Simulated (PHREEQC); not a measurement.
Part of a PHREEQC output (ion-association model, phreeqc.dat) (species under 1e-09 mol/kgw left out):

```
Initial solution 1.

-----------------------------Solution composition------------------------------

	Elements           Molality       Moles

	B                 3.200e-03   3.200e-03
	Cu(2)             1.500e-03   1.500e-03
	F                 1.280e-02   1.280e-02
	N(5)              3.000e-03   3.000e-03
	Na                3.200e-02   3.200e-02
	S(6)              1.600e-02   1.600e-02

----------------------------Description of solution----------------------------

                                       pH  =   2.724      Charge balance
                                       pe  =   4.000
    Specific Conductance (µS/cm,  25°C)  = 4032
                        Density (g/cm³)  =   0.99955
                               Volume (L)  =   1.00334
                        Activity of water  =   0.999
                 Ionic strength (mol/kgw)  =   4.920e-02
                       Mass of water (kg)  =   1.000e+00
                 Total alkalinity (eq/kg)  =  -1.280e-02
                       Temperature (°C)  =  25.00
                  Electrical balance (eq)  =   4.358e-13
 Percent error, 100*(Cat-|An|)/(Cat+|An|)  =   0.00
                               Iterations  =  13
                                  Total H  = 1.110223e+02
                                  Total O  = 5.558256e+01

----------------------------Distribution of species----------------------------

                                               Log       Log       Log    mole V
   Species          Molality    Activity  Molality  Activity     Gamma  cm³/mol

   H+              2.212e-03   1.890e-03    -2.655    -2.724    -0.068      0.00
   H2O             5.551e+01   9.990e-01     1.744    -0.000     0.000     18.07
B             3.200e-03
   BF4-            1.895e-03   1.558e-03    -2.722    -2.808    -0.085     (0)
   H3BO3           9.652e-04   9.762e-04    -3.015    -3.010     0.005     39.23
   BF3OH-          2.331e-04   1.917e-04    -3.632    -3.717    -0.085     (0)
   BF2(OH)2-       1.066e-04   8.762e-05    -3.972    -4.057    -0.085     (0)
   BF(OH)3-        4.985e-07   4.099e-07    -6.302    -6.387    -0.085     (0)
Cu(2)         1.500e-03
   Cu+2            9.334e-04   4.520e-04    -3.030    -3.345    -0.315    -26.12
   CuSO4           5.561e-04   5.624e-04    -3.255    -3.250     0.005     13.09
   CuF+            1.055e-05   8.675e-06    -4.977    -5.062    -0.085     (0)
   CuOH+           2.924e-09   2.390e-09    -8.534    -8.622    -0.088     (0)
F             1.280e-02
   HF              2.955e-03   2.989e-03    -2.529    -2.524     0.005     12.50
   BF4-            1.895e-03   1.558e-03    -2.722    -2.808    -0.085     (0)
   F-              1.298e-03   1.055e-03    -2.887    -2.977    -0.090     -1.14
   BF3OH-          2.331e-04   1.917e-04    -3.632    -3.717    -0.085     (0)
   BF2(OH)2-       1.066e-04   8.762e-05    -3.972    -4.057    -0.085     (0)
   NaF             1.538e-05   1.556e-05    -4.813    -4.808     0.005      7.26
   HF2-            1.471e-05   1.209e-05    -4.832    -4.917    -0.085     22.24
   CuF+            1.055e-05   8.675e-06    -4.977    -5.062    -0.085     (0)
   BF(OH)3-        4.985e-07   4.099e-07    -6.302    -6.387    -0.085     (0)
N(5)          3.000e-03
   NO3-            3.000e-03   2.423e-03    -2.523    -2.616    -0.093     29.67
Na            3.200e-02
   Na+             3.104e-02   2.563e-02    -1.508    -1.591    -0.083     -1.21
   NaSO4-          9.437e-04   7.828e-04    -3.025    -3.106    -0.081     15.43
   NaF             1.538e-05   1.556e-05    -4.813    -4.808     0.005      7.26
S(6)          1.600e-02
   SO4-2           1.314e-02   6.094e-03    -1.881    -2.215    -0.334     15.23
   HSO4-           1.362e-03   1.120e-03    -2.866    -2.951    -0.085     40.45
   NaSO4-          9.437e-04   7.828e-04    -3.025    -3.106    -0.081     15.43
   CuSO4           5.561e-04   5.624e-04    -3.255    -3.250     0.005     13.09

------------------------------Saturation indices-------------------------------

  Phase               SI** log IAP   log K(298 K,   1 atm)

  H2(g)           -13.50    -16.60   -3.10  H2
  H2O(g)           -1.50     -0.00    1.50  H2O
  O2(g)           -56.29    -59.19   -2.89  O2

**For a gas, SI = log10(fugacity). Fugacity = pressure * phi / 1 atm.
  For ideal gases, phi = 1.
```

Task: What share of the S does its main species hold, and what mean charge does dissolved S carry?

Result: SO4-2 holds 82 % of the S; over all its species the charge per S is -1.79.

No solid was allowed to form. Real BF4- forms and hydrolyses slowly; the run takes it at equilibrium. Rows of some solids may be left out of the saturation table. The pe isn't typed and stays at its default of 4, so the indices of metals, sulfur and redox gases mean little. The printed conductance leaves out ions that have no diffusion coefficient in the database.
